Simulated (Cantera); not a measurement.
# Reactions in the system N-O-V

Source: NASA polynomial tables (part measured, part estimated), evaluated in Cantera. Values are per mole of reaction as written; species without (g) are pure solids or liquids, kept so even where they would boil at 1 bar. VN, VO: taken at fixed stoichiometry.

3 N2O(g) + 3 V2O4 = 6 VN + 5 O3(g)

| T (K) | ΔH° (kJ) | ΔS° (J/K) | ΔG° (kJ) | log10 K | condensed phases |
|---|---|---|---|---|---|
| 300 | 3442.8 | 447.9 | 3308.4 | -576.04 | V2O4(s), VN(s) |
| 1350 | 3363.8 | 293.9 | 2967.1 | -114.80 | V2O4(s), VN(s) |
| 1450 | 3359.0 | 290.5 | 2937.8 | -105.83 | V2O4(s), VN(s) |
| 1550 | 3354.7 | 287.6 | 2908.9 | -98.03 | V2O4(s), VN(s) |
| 1650 | 3351.0 | 285.3 | 2880.3 | -91.18 | V2O4(s), VN(s) |
| 1750 | 3348.1 | 283.6 | 2851.9 | -85.12 | V2O4(s), VN(s) |
| 1850 | 3006.5 | 95.6 | 2829.7 | -79.90 | V2O4(l), VN(s) |
| 1950 | 2995.2 | 89.6 | 2820.5 | -75.55 | V2O4(l), VN(s) |
| 2050 | 2985.5 | 84.8 | 2811.8 | -71.64 | V2O4(l), VN(s) |

2 VO2(g) + VN = NO(g) + 3 VO

| T (K) | ΔH° (kJ) | ΔS° (J/K) | ΔG° (kJ) | log10 K |
|---|---|---|---|---|
| 300 | -521.6 | -239.6 | -449.7 | 78.30 |
| 1350 | -472.3 | -173.0 | -238.8 | 9.24 |
| 1450 | -465.9 | -168.4 | -221.7 | 7.99 |
| 1550 | -459.1 | -163.9 | -205.1 | 6.91 |
| 1650 | -452.0 | -159.4 | -188.9 | 5.98 |
| 1750 | -444.6 | -155.0 | -173.2 | 5.17 |
| 1850 | -436.8 | -150.7 | -157.9 | 4.46 |
| 1950 | -428.6 | -146.4 | -143.1 | 3.83 |
| 2050 | -420.1 | -142.2 | -128.6 | 3.28 |

4 O3(g) + 6 VN = 3 V2O3 + 3 N2O(g)

| T (K) | ΔH° (kJ) | ΔS° (J/K) | ΔG° (kJ) | log10 K |
|---|---|---|---|---|
| 300 | -2675.8 | -224.9 | -2608.3 | 454.14 |
| 1350 | -2634.9 | -165.1 | -2412.0 | 93.32 |
| 1450 | -2630.2 | -161.8 | -2395.7 | 86.30 |
| 1550 | -2625.5 | -158.6 | -2379.6 | 80.19 |
| 1650 | -2621.0 | -155.8 | -2363.9 | 74.83 |
| 1750 | -2616.6 | -153.2 | -2348.5 | 70.10 |
| 1850 | -2612.6 | -151.0 | -2333.3 | 65.88 |
| 1950 | -2608.8 | -149.0 | -2318.3 | 62.10 |
| 2050 | -2605.4 | -147.3 | -2303.4 | 58.69 |
